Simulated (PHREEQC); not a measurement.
Part of a PHREEQC output (Pitzer model, pitzer.dat) (species under 1e-09 mol/kgw left out):

```
Initial solution 1.

-----------------------------Solution composition------------------------------

	Elements           Molality       Moles

	C(4)              1.200e-02   1.200e-02
	Cl                2.400e+00   2.400e+00
	Mg                1.200e+00   1.200e+00
	Na                1.200e-02   1.200e-02

----------------------------Description of solution----------------------------

                                       pH  =   6.684      Charge balance
                                       pe  =   4.000
    Specific Conductance (µS/cm,  25°C)  = 101375
                        Density (g/cm³)  =   1.08491
                               Volume (L)  =   1.02796
                        Activity of water  =   0.926
                 Ionic strength (mol/kgw)  =   3.611e+00
                       Mass of water (kg)  =   1.000e+00
                 Total alkalinity (eq/kg)  =   1.200e-02
                       Total CO2 (mol/kg)  =   1.200e-02
                       Temperature (°C)  =  25.00
                  Electrical balance (eq)  =   1.968e-09
 Percent error, 100*(Cat-|An|)/(Cat+|An|)  =   0.00
                               Iterations  =  21
                         Gamma iterations  =   6
                      Osmotic coefficient  =   1.18458
                         Density of water  =   0.99704
                                  Total H  = 1.110223e+02
                                  Total O  = 5.554113e+01

----------------------------Distribution of species----------------------------

                                                    MacInnes  MacInnes
                                MacInnes       Log       Log       Log    mole V
   Species          Molality    Activity  Molality  Activity     Gamma  cm³/mol

   OH-             3.843e-07   4.524e-08    -6.415    -7.344    -0.929      1.59
   H+              1.028e-07   2.071e-07    -6.988    -6.684     0.304      0.00
   H2O             5.551e+01   9.256e-01     1.744    -0.034     0.000     18.07
C(4)          1.200e-02
   HCO3-           9.816e-03   3.384e-03    -2.008    -2.471    -0.463     32.48
   CO2             1.095e-03   1.662e-03    -2.961    -2.779     0.181     34.43
   MgCO3           5.721e-04   5.721e-04    -3.242    -3.242     0.000    -17.09
   CO3-2           5.167e-04   7.483e-07    -3.287    -6.126    -2.839      5.33
Cl            2.400e+00
   Cl-             2.400e+00   1.377e+00     0.380     0.139    -0.241     19.68
Mg            1.200e+00
   Mg+2            1.199e+00   9.023e-01     0.079    -0.045    -0.124    -18.84
   MgCO3           5.721e-04   5.721e-04    -3.242    -3.242     0.000    -17.09
   MgOH+           5.989e-06   6.261e-06    -5.223    -5.203     0.019     (0)
Na            1.200e-02
   Na+             1.200e-02   1.365e-02    -1.921    -1.865     0.056      0.66

------------------------------Saturation indices-------------------------------

  Phase               SI** log IAP   log K(298 K,   1 atm)

  Bischofite       -4.56      0.03    4.59  MgCl2:6H2O
  Brucite          -3.85    -14.73  -10.88  Mg(OH)2
  CO2(g)           -1.31     -2.78   -1.47  CO2
  H2O(g)           -1.54     -0.03    1.50  H2O
  Halite           -3.31     -1.73    1.58  NaCl
  Magnesite         1.66     -6.17   -7.83  MgCO3
  MgCl2_2H2O      -14.39      0.17   14.56  MgCl2:2H2O
  MgCl2_4H2O       -6.88      0.10    6.98  MgCl2:4H2O
  Nahcolite        -3.93    -14.67  -10.74  NaHCO3
  Natron           -9.37    -10.19   -0.82  Na2CO3:10H2O
  Trona           -13.21    -24.60  -11.38  Na3H(CO3)2:2H2O

**For a gas, SI = log10(fugacity). Fugacity = pressure * phi / 1 atm.
  For ideal gases, phi = 1.
```

What share of the C does its main species hold, and what mean charge does dissolved C carry?

HCO3- holds 82 % of the C; over all its species the charge per C is -0.90.

No solid was allowed to form. Saturation is exceeded, for instance for Magnesite (slow to form); the values hold only as long as no solid forms. Complexes and solids missing from the database can't appear. In brines, pH and single-ion activities rest on the MacInnes convention. Rows of some solids may be left out of the saturation table. The pe isn't typed and stays at its default of 4, so the indices of metals, sulfur and redox gases mean little.
